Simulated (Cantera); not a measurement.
Source: NASA polynomial tables (part measured, part estimated), evaluated in Cantera. Values are per mole of reaction as written; species without (g) are pure solids or liquids, kept so even where they would boil at 1 bar.

7 CrN + CrO₃(g) ⇌ 3 NO(g) + 4 Cr₂N

```tsv
T (K)	ΔH° (kJ)	ΔS° (J/K)	ΔG° (kJ)	log10 K
875	876.8	344.0	575.8	-34.38
1025	878.4	345.6	524.1	-26.71
1175	881.5	348.5	472.1	-20.99
1325	…	…	…	…
1475	…	…	…	…
1625	900.3	361.7	312.5	-10.05
1775	…	…	…	…
```

Problem. Complete the blanks.

Solution. 
- 1325, ΔH° (kJ): 886.3
- 1325, ΔS° (J/K): 352.2
- 1325, ΔG° (kJ): 419.6
- 1325, log10 K: -16.54
- 1475, ΔH° (kJ): 892.5
- 1475, ΔS° (J/K): 356.7
- 1475, ΔG° (kJ): 366.4
- 1475, log10 K: -12.97
- 1775, ΔH° (kJ): 909.6
- 1775, ΔS° (J/K): 367.2
- 1775, ΔG° (kJ): 257.9
- 1775, log10 K: -7.59
